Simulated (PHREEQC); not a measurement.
PHREEQC input (ion-association model, wateq4f.dat):

```
SOLUTION 1
  temp 25
  units mol/kgw
  pH 7 charge
  S(6) 0.00391
  Ni 0.00011
  Na 0.0052
END
```

Output (species under 1e-10 mol/kgw left out):

```
Initial solution 1.

-----------------------------Solution composition------------------------------

	Elements           Molality       Moles

	Na                5.200e-03   5.200e-03
	Ni                1.100e-04   1.100e-04
	S(6)              3.910e-03   3.910e-03

----------------------------Description of solution----------------------------

                                       pH  =   2.747      Charge balance
                                       pe  =   4.000
                        Activity of water  =   1.000
                 Ionic strength (mol/kgw)  =   1.076e-02
                       Mass of water (kg)  =   1.000e+00
                 Total alkalinity (eq/kg)  =  -2.400e-03
                       Temperature (°C)  =  25.00
                  Electrical balance (eq)  =   1.901e-11
 Percent error, 100*(Cat-|An|)/(Cat+|An|)  =   0.00
                               Iterations  =   6
                                  Total H  = 1.110148e+02
                                  Total O  = 5.552186e+01

----------------------------Distribution of species----------------------------

                                               Log       Log       Log    mole V
   Species          Molality    Activity  Molality  Activity     Gamma  cm³/mol

   H+              1.967e-03   1.792e-03    -2.706    -2.747    -0.040      0.00
   H2O             5.551e+01   9.998e-01     1.744    -0.000     0.000     18.07
Na            5.200e-03
   Na+             5.142e-03   4.628e-03    -2.289    -2.335    -0.046     (0)
   NaSO4-          5.750e-05   5.188e-05    -4.240    -4.285    -0.045     (0)
Ni            1.100e-04
   Ni+2            8.566e-05   5.593e-05    -4.067    -4.252    -0.185     (0)
   NiSO4           2.433e-05   2.439e-05    -4.614    -4.613     0.001     (0)
   Ni(SO4)2-2      4.487e-09   2.930e-09    -8.348    -8.533    -0.185     (0)
S(6)          3.910e-03
   SO4-2           3.395e-03   2.237e-03    -2.469    -2.650    -0.181     (0)
   HSO4-           4.331e-04   3.896e-04    -3.363    -3.409    -0.046     (0)
   NaSO4-          5.750e-05   5.188e-05    -4.240    -4.285    -0.045     (0)
   NiSO4           2.433e-05   2.439e-05    -4.614    -4.613     0.001     (0)
   Ni(SO4)2-2      4.487e-09   2.930e-09    -8.348    -8.533    -0.185     (0)

------------------------------Saturation indices-------------------------------

  Phase               SI** log IAP   log K(298 K,   1 atm)

  Bunsenite       -11.21      1.24   12.45  NiO
  H2(g)           -13.49    -16.64   -3.15  H2
  H2O(g)           -1.51     -0.00    1.51  H2O
  Mirabilite       -6.21     -7.32   -1.11  Na2SO4:10H2O
  Morenosite       -4.54     -6.90   -2.36  NiSO4:7H2O
  Ni(OH)2          -9.56      1.24   10.80  Ni(OH)2
  Ni4(OH)6SO4     -35.18     -3.18   32.00  Ni4(OH)6SO4
  O2(g)           -56.20    -59.09   -2.89  O2
  Retgersite       -4.86     -6.90   -2.04  NiSO4:6H2O
  Thenardite       -7.14     -7.32   -0.18  Na2SO4

**For a gas, SI = log10(fugacity). Fugacity = pressure * phi / 1 atm.
  For ideal gases, phi = 1.
```

No solid was allowed to form. Rows of some solids may be left out of the saturation table. The pe isn't typed and stays at its default of 4, so the indices of metals, sulfur and redox gases mean little.
